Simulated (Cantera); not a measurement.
Input (Python, Cantera) and output of one run.

```python
import numpy as np
import cantera as ct

gas_names = [...]  # 123 gases of nasa_gas.yaml made of C, H, O, Si
cond_names = """
    C(gr) C6H6(L) C7H8(L) C8H18(L),n-octa H2O(s) H2O(L) Si(cr) Si(L) SiC(b) SiO2(Lqz) SiO2(hqz) SiO2(L)
""".split()


# ... load() reads the species with a 1 bar reference pressure and builds the phases ...
atoms = {
    'HMDSO': {'Si': 2, 'C': 6, 'H': 18, 'O': 1},
    'O3': {'O': 3},
}
top_T = {'C(gr)': 4500, 'SiC(b)': 3050}  # K; cautious upper limits of use, not melting points


# ... equilibrate(T, P, feed) seeds the gas with the atoms and calls Mixture.equilibrate('TP', solver="vcs", rtol=1e-11, max_steps=5000) ...
results = []
P = 10000  # Pa
for T in [648, 798, 948, 1098, 1248, 1398, 1548, 1698, 1848]:
    for m in [0.2, 0.42, 0.64, 0.87, 1.1, 1.3, 1.5, 1.8, 2, 2.2]:
        feed = {'HMDSO': 1, 'O3': m}  # mol
        mix = equilibrate(T, P, feed)
        results.append((T, P, feed, dict(zip(mix.species_names, mix.species_moles))))

for T, P, feed, n in results:
    print(f"{T:7g} {feed['O3']:10.4g}  " + (" + ".join(c for c in cond_names if n.get(c, 0) > 1e-12) or "gas only"))
```

Result:

```
    648        0.2  C(gr) + SiC(b) + SiO2(Lqz)
    648       0.42  C(gr) + SiC(b) + SiO2(Lqz)
    648       0.64  C(gr) + SiC(b) + SiO2(Lqz)
    648       0.87  C(gr) + SiC(b) + SiO2(Lqz)
    648        1.1  C(gr) + SiO2(Lqz)
    648        1.3  C(gr) + SiO2(Lqz)
    648        1.5  C(gr) + SiO2(Lqz)
    648        1.8  C(gr) + SiO2(Lqz)
    648          2  C(gr) + SiO2(Lqz)
    648        2.2  C(gr) + SiO2(Lqz)
    798        0.2  C(gr) + SiC(b) + SiO2(Lqz)
    798       0.42  C(gr) + SiC(b) + SiO2(Lqz)
    798       0.64  C(gr) + SiC(b) + SiO2(Lqz)
    798       0.87  C(gr) + SiC(b) + SiO2(Lqz)
    798        1.1  C(gr) + SiO2(Lqz)
    798        1.3  C(gr) + SiO2(Lqz)
    798        1.5  C(gr) + SiO2(Lqz)
    798        1.8  C(gr) + SiO2(Lqz)
    798          2  C(gr) + SiO2(Lqz)
    798        2.2  C(gr) + SiO2(Lqz)
    948        0.2  C(gr) + SiC(b) + SiO2(hqz)
    948       0.42  C(gr) + SiC(b) + SiO2(hqz)
    948       0.64  C(gr) + SiC(b) + SiO2(hqz)
    948       0.87  C(gr) + SiC(b) + SiO2(hqz)
    948        1.1  C(gr) + SiO2(hqz)
    948        1.3  C(gr) + SiO2(hqz)
    948        1.5  C(gr) + SiO2(hqz)
    948        1.8  C(gr) + SiO2(hqz)
    948          2  C(gr) + SiO2(hqz)
    948        2.2  C(gr) + SiO2(hqz)
   1098        0.2  C(gr) + SiC(b) + SiO2(hqz)
   1098       0.42  C(gr) + SiC(b) + SiO2(hqz)
   1098       0.64  C(gr) + SiC(b) + SiO2(hqz)
   1098       0.87  C(gr) + SiC(b) + SiO2(hqz)
   1098        1.1  C(gr) + SiO2(hqz)
   1098        1.3  C(gr) + SiO2(hqz)
   1098        1.5  C(gr) + SiO2(hqz)
   1098        1.8  C(gr) + SiO2(hqz)
   1098          2  C(gr) + SiO2(hqz)
   1098        2.2  C(gr) + SiO2(hqz)
   1248        0.2  C(gr) + SiC(b) + SiO2(hqz)
   1248       0.42  C(gr) + SiC(b) + SiO2(hqz)
   1248       0.64  C(gr) + SiC(b) + SiO2(hqz)
   1248       0.87  C(gr) + SiC(b) + SiO2(hqz)
   1248        1.1  C(gr) + SiO2(hqz)
   1248        1.3  C(gr) + SiO2(hqz)
   1248        1.5  C(gr) + SiO2(hqz)
   1248        1.8  C(gr) + SiO2(hqz)
   1248          2  C(gr) + SiO2(hqz)
   1248        2.2  C(gr) + SiO2(hqz)
   1398        0.2  C(gr) + SiC(b) + SiO2(hqz)
   1398       0.42  C(gr) + SiC(b) + SiO2(hqz)
   1398       0.64  C(gr) + SiC(b) + SiO2(hqz)
   1398       0.87  C(gr) + SiC(b) + SiO2(hqz)
   1398        1.1  C(gr) + SiC(b) + SiO2(hqz)
   1398        1.3  C(gr) + SiO2(hqz)
   1398        1.5  C(gr) + SiO2(hqz)
   1398        1.8  C(gr) + SiO2(hqz)
   1398          2  C(gr) + SiO2(hqz)
   1398        2.2  C(gr) + SiO2(hqz)
   1548        0.2  C(gr) + SiC(b)
   1548       0.42  C(gr) + SiC(b)
   1548       0.64  C(gr) + SiC(b)
   1548       0.87  C(gr) + SiC(b)
   1548        1.1  SiC(b) + SiO2(hqz)
   1548        1.3  SiC(b) + SiO2(hqz)
   1548        1.5  SiC(b) + SiO2(hqz)
   1548        1.8  SiC(b) + SiO2(hqz)
   1548          2  SiC(b) + SiO2(hqz)
   1548        2.2  SiC(b) + SiO2(hqz)
   1698        0.2  C(gr) + SiC(b)
   1698       0.42  C(gr) + SiC(b)
   1698       0.64  C(gr) + SiC(b)
   1698       0.87  C(gr) + SiC(b)
   1698        1.1  SiC(b)
   1698        1.3  SiC(b)
   1698        1.5  SiC(b) + SiO2(L)
   1698        1.8  SiC(b) + SiO2(L)
   1698          2  SiC(b) + SiO2(L)
   1698        2.2  SiC(b) + SiO2(L)
   1848        0.2  C(gr) + SiC(b)
   1848       0.42  C(gr) + SiC(b)
   1848       0.64  C(gr) + SiC(b)
   1848       0.87  C(gr) + SiC(b)
   1848        1.1  SiC(b)
   1848        1.3  SiC(b)
   1848        1.5  SiC(b)
   1848        1.8  SiC(b)
   1848          2  SiC(b)
   1848        2.2  SiC(b)
```

Cantera equilibrium calculation (NASA polynomials, part measured and part estimated; ideal gas, pure solids and liquids). The feed counts by its element totals alone. Mutual solubility and eutectic melting of coexisting phases are not modelled. The tables hold silica as quartz up to 1696 K and as liquid above; real silica turns to tridymite and cristobalite and melts near 1996 K.
